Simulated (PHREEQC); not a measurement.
PHREEQC input (ion-association model, phreeqc.dat):

```
SOLUTION 1
  temp 50
  units mol/kgw
  pH 7 charge
  B 0.26
  C(4) 0.00018
  Na 0.00036
  Cl 0.26
  K 0.26
END
```

Output (species under 1e-08 mol/kgw left out):

```
Initial solution 1.

-----------------------------Solution composition------------------------------

	Elements           Molality       Moles

	B                 2.600e-01   2.600e-01
	C(4)              1.800e-04   1.800e-04
	Cl                2.600e-01   2.600e-01
	K                 2.600e-01   2.600e-01
	Na                3.600e-04   3.600e-04

----------------------------Description of solution----------------------------

                                       pH  =   5.940      Charge balance
                                       pe  =   4.000
    Specific Conductance (µS/cm,  50°C)  = 48236
                        Density (g/cm³)  =   1.00516
                               Volume (L)  =   1.03017
                        Activity of water  =   0.987
                 Ionic strength (mol/kgw)  =   2.604e-01
                       Mass of water (kg)  =   1.000e+00
                 Total alkalinity (eq/kg)  =   3.600e-04
                       Total CO2 (mol/kg)  =   1.800e-04
                       Temperature (°C)  =  50.00
                  Electrical balance (eq)  =  -9.283e-13
 Percent error, 100*(Cat-|An|)/(Cat+|An|)  =  -0.00
                               Iterations  =   6
                                  Total H  = 1.117922e+02
                                  Total O  = 5.628665e+01

----------------------------Distribution of species----------------------------

                                               Log       Log       Log    mole V
   Species          Molality    Activity  Molality  Activity     Gamma  cm³/mol

   H+              1.471e-06   1.147e-06    -5.832    -5.940    -0.108      0.00
   OH-             6.980e-08   4.707e-08    -7.156    -7.327    -0.171     -2.94
   H2O             5.551e+01   9.867e-01     1.744    -0.006     0.000     18.23
B             2.600e-01
   H3BO3           2.597e-01   2.758e-01    -0.586    -0.559     0.026     40.67
   H2BO3-          2.901e-04   2.107e-04    -3.538    -3.676    -0.139     (0)
C(4)          1.800e-04
   CO2             1.087e-04   1.154e-04    -3.964    -3.938     0.026     35.66
   HCO3-           7.131e-05   5.138e-05    -4.147    -4.289    -0.142     26.75
   CO3-2           1.112e-08   2.997e-09    -7.954    -8.523    -0.569     -3.21
Cl            2.600e-01
   Cl-             2.600e-01   1.781e-01    -0.585    -0.749    -0.164     18.77
K             2.600e-01
   K+              2.600e-01   1.769e-01    -0.585    -0.752    -0.167     10.01
Na            3.600e-04
   Na+             3.600e-04   2.609e-04    -3.444    -3.584    -0.140      0.04

------------------------------Saturation indices-------------------------------

  Phase               SI** log IAP   log K(323 K,   1 atm)

  CO2(g)           -2.23     -3.94   -1.71  CO2
  H2(g)           -19.99    -23.13   -3.14  H2
  H2O(g)           -0.92     -0.01    0.92  H2O
  Halite           -5.92     -4.33    1.59  NaCl
  O2(g)           -35.66    -38.69   -3.03  O2
  Sylvite          -2.52     -1.50    1.02  KCl

**For a gas, SI = log10(fugacity). Fugacity = pressure * phi / 1 atm.
  For ideal gases, phi = 1.
```

No solid was allowed to form. Species that the database lacks are ignored. Away from 25 °C the constants follow the database's enthalpies or fits; those with neither stay at their 25 °C values. Rows of some solids may be left out of the saturation table. The pe isn't typed and stays at its default of 4, so the indices of metals, sulfur and redox gases mean little. Solids whose constants lack an enthalpy keep their 25 °C log K in the table.
